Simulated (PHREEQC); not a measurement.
Predominance of Ca at 25 °C: total Ca 3e-06 mol/kgw, in an inert sodium salt; pH is set by adding NaOH or an inert acid, and the ionic strength runs from 0.10 to 0.72 mol/kgw over the map. No CO2 enters from the air. The second axis is log10 of total P in mol/kgw; Ca is present as Ca, under 0.21 atm of O2. Solids allowed: Portlandite, Hydroxyapatite. Others were left out.  Each point names the form that holds most of the Ca.

Model: ion-association model, wateq4f.dat, run in PHREEQC.

```
log total P | pH from 4 to 13 in steps of 0.56
  -1.2 | A  A  A  A  A  D  D  D  B  B  B  B  B  B  B  B  B
 -1.62 | A  A  A  A  A  A  A  D  B  B  B  B  B  B  B  B  B
 -2.03 | A  A  A  A  A  A  A  A  A  B  B  B  B  B  B  B  B
 -2.45 | A  A  A  A  A  A  A  A  A  A  B  B  B  B  B  B  B
 -2.87 | A  A  A  A  A  A  A  A  A  A  B  B  B  B  B  B  B
 -3.28 | A  A  A  A  A  A  A  A  A  A  A  B  B  B  B  B  C
  -3.7 | A  A  A  A  A  A  A  A  A  A  A  A  C  C  C  C  C
 -4.12 | A  A  A  A  A  A  A  A  A  A  A  A  C  C  C  C  C
 -4.53 | A  A  A  A  A  A  A  A  A  A  A  A  A  C  C  C  C
 -4.95 | A  A  A  A  A  A  A  A  A  A  A  A  A  C  C  C  C
 -5.37 | A  A  A  A  A  A  A  A  A  A  A  A  A  A  C  C  C
 -5.78 | A  A  A  A  A  A  A  A  A  A  A  A  A  A  A  A  A
  -6.2 | A  A  A  A  A  A  A  A  A  A  A  A  A  A  A  A  A
```

Key: A = Ca+2, B = CaPO4-, C = Hydroxyapatite (solid), D = CaHPO4 (aq).

Phases and species missing from the database can't appear, and slow reactions may keep a real system off this map. H3PO4, which wateq4f.dat lacks, is added to it with the constant of phreeqc.dat.
